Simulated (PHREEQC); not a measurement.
Part of a PHREEQC output (ion-association model, wateq4f.dat) (species under 1e-09 mol/kgw left out):

```
Initial solution 1.

-----------------------------Solution composition------------------------------

	Elements           Molality       Moles

	Cl                2.147e-02   2.147e-02
	K                 4.700e-04   4.700e-04
	N(-3)             1.040e-01   1.040e-01
	S(6)              5.200e-02   5.200e-02

----------------------------Description of solution----------------------------

                                       pH  =   2.415      Charge balance
                                       pe  =   4.000
                        Activity of water  =   0.997
                 Ionic strength (mol/kgw)  =   1.255e-01
                       Mass of water (kg)  =   1.000e+00
                 Total alkalinity (eq/kg)  =  -2.100e-02
                       Temperature (°C)  =  79.00
                  Electrical balance (eq)  =  -1.526e-13
 Percent error, 100*(Cat-|An|)/(Cat+|An|)  =  -0.00
                               Iterations  =   8
                                  Total H  = 1.114494e+02
                                  Total O  = 5.571422e+01

----------------------------Distribution of species----------------------------

                                               Log       Log       Log    mole V
   Species          Molality    Activity  Molality  Activity     Gamma  cm³/mol

   H+              4.809e-03   3.845e-03    -2.318    -2.415    -0.097      0.00
   H2O             5.551e+01   9.971e-01     1.744    -0.001     0.000     18.53
Cl            2.147e-02
   Cl-             2.147e-02   1.554e-02    -1.668    -1.809    -0.140     (0)
K             4.700e-04
   K+              4.195e-04   3.036e-04    -3.377    -3.518    -0.140     (0)
   KSO4-           5.051e-05   3.809e-05    -4.297    -4.419    -0.123     (0)
N(-3)         1.040e-01
   NH4+            9.427e-02   7.027e-02    -1.026    -1.153    -0.128     (0)
   NH4SO4-         9.734e-03   7.278e-03    -2.012    -2.138    -0.126     (0)
   NH3             2.570e-07   2.570e-07    -6.590    -6.590     0.000     (0)
S(6)          5.200e-02
   SO4-2           2.602e-02   8.040e-03    -1.585    -2.095    -0.510     (0)
   HSO4-           1.619e-02   1.197e-02    -1.791    -1.922    -0.131     (0)
   NH4SO4-         9.734e-03   7.278e-03    -2.012    -2.138    -0.126     (0)
   KSO4-           5.051e-05   3.809e-05    -4.297    -4.419    -0.123     (0)

------------------------------Saturation indices-------------------------------

  Phase               SI** log IAP   log K(352 K,   1 atm)

  H2(g)           -12.83    -16.18   -3.35  H2
  H2O(g)           -0.33     -0.00    0.33  H2O
  NH3(g)           -7.44     -6.59    0.85  NH3
  O2(g)           -42.17    -45.27   -3.10  O2

**For a gas, SI = log10(fugacity). Fugacity = pressure * phi / 1 atm.
  For ideal gases, phi = 1.
```

What share of the N does its main species hold, and what mean charge does dissolved N carry?

NH4+ holds 91 % of the N; over all its species the charge per N is 0.81.

No solid was allowed to form. Away from 25 °C the constants follow the database's enthalpies or fits; those with neither stay at their 25 °C values. Rows of some solids may be left out of the saturation table. The pe isn't typed and stays at its default of 4, so the indices of metals, sulfur and redox gases mean little. Solids whose constants lack an enthalpy keep their 25 °C log K in the table.
